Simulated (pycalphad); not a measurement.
CALPHAD calculation (pycalphad, COST 507 light-alloy database (1999)), 1 atm. No gas phase is included, though pure Mg would boil below 1650 K. The database dates from 1999; later assessments differ in places, in temperatures and in the compounds included. Kinetics are ignored, which matters at the lower temperatures.

# Mg-7.44Cu-12.24Si (at.%): equilibrium cooling sequence

```tsv
T (K)	phases above	phases below
1150.5	liquid	liquid + MG2SI
813.7	liquid + MG2SI	hcp + liquid + MG2SI
751.5	hcp + liquid + MG2SI	CUMG2 + hcp + MG2SI
```

Changes were sought between steps of 50 K, so a narrower field can be missed.

Database names, with the compositions (at.%) that they take in these runs: MG2SI: Mg 67 Si 33; CUMG2: Mg 67 Cu 33.
